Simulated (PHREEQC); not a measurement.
**Leach liquor: an equilibrium model**

Dissolve 0.0029 mol HCl and 4.6e-05 mol Al2(SO4)3 per kg of water at 25 °C. Closed to the air; pH follows from the charge balance.

All values are PHREEQC results (ion-association model, wateq4f.dat), not measurements.

Each row changes one thing in this solution. This is a speciation only: nothing precipitates in the calculation.

```csv
case,pH,ionic strength (mol/kgw),SO4-2 (mol/kgw),Al+3 (mol/kgw),HSO4- (mol/kgw),AlSO4+ (mol/kgw),SI of Gibbsite (Al(OH)3),SI of Boehmite (AlOOH)
as made,2.57,0.00347,0.000103,7.92e-5,2.25e-5,1.26e-5,-4.74,-5.22
HCl left out,4.58,0.000547,0.000122,5.40e-5,2.92e-7,1.53e-5,+1.25,+0.77
0.00059 mol/kgw HBr added,2.49,0.00406,0.000100,8.00e-5,2.59e-5,1.18e-5,-4.99,-5.46
Al2(SO4)3 from 4.6e-05 to 0.00046 mol/kgw,2.59,0.00679,0.000774,0.000469,0.000149,0.000442,-3.96,-4.43
diluted 2-fold with water,2.86,0.00175,5.78e-5,4.13e-5,6.76e-6,4.44e-6,-4.09,-4.56
HCl replaced by BaCl2 at the same molality,4.62,0.00910,7.99e-5,6.44e-5,1.40e-7,5.54e-6,+1.21,+0.74
```

Some of these states are supersaturated (in Basaluminite, Boehmite (slow to form), Barite, for instance).
